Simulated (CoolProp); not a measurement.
The fluid at 320.71 K and 0.0743 MPa is compressed adiabatically to 0.515 MPa with isentropic efficiency 0.85. The same conditions are run with several fluids, on thermodynamics alone (safety and materials aside).

Model: reference Helmholtz-energy equation of state of each fluid (R1233zd(E): Akasaka 2022; CHF3 (R23): Penoncello 2003; R404A: Lemmon 2003; hydrogen chloride: Thol 2018; isopentane: Lemmon 2006), in CoolProp. Blends and air are pseudo-pure fits.

Rank R1233zd(E), CHF3 (R23), R404A, hydrogen chloride, isopentane by work (kJ/kg), highest first.

hydrogen chloride (222), CHF3 (R23) (99.8), isopentane (84.4), R404A (66.8), R1233zd(E) (47.9)

```json
[
 {"fluid": "R1233zd(E)", "final temperature (K)": "382.9", "final density (kg/m³)": "23.1"},
 {"fluid": "CHF3 (R23)", "final temperature (K)": "440.6", "final density (kg/m³)": "9.93"},
 {"fluid": "R404A", "final temperature (K)": "393.1", "final density (kg/m³)": "15.9"},
 {"fluid": "hydrogen chloride", "final temperature (K)": "597.9", "final density (kg/m³)": "3.79"},
 {"fluid": "isopentane", "final temperature (K)": "372.9", "final density (kg/m³)": "13.6"}
]
```
